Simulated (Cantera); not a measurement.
## Reactions in the system N-Nb-O

Standard-state values (1 bar) from the NASA 1993 polynomials, evaluated with Cantera. Values are per mole of reaction as written; species without (g) are pure solids or liquids, kept so even where they would boil at 1 bar.

4 NbO2(g) + 2 NO(g) = N2(g) + 2 Nb2O5

```csv
T (K),ΔH° (kJ),ΔS° (J/K),ΔG° (kJ),log10 K,condensed phases
300,-3181.5,-1046.4,-2867.6,499.28,Nb2O5(s)
1773,-3049.8,-897.7,-1458.1,42.96,Nb2O5(s)
1923,-2810.0,-764.0,-1340.8,36.42,Nb2O5(l)
2073,-2777.5,-747.8,-1227.4,30.93,Nb2O5(l)
2223,-2745.1,-732.7,-1116.4,26.23,Nb2O5(l)
2373,-2712.8,-718.6,-1007.5,22.18,Nb2O5(l)
2523,-2680.5,-705.4,-900.7,18.65,Nb2O5(l)
2673,-2648.2,-693.0,-795.9,15.55,Nb2O5(l)
2823,-2616.0,-681.3,-692.8,12.82,Nb2O5(l)
2973,-2583.8,-670.1,-591.5,10.39,Nb2O5(l)
```
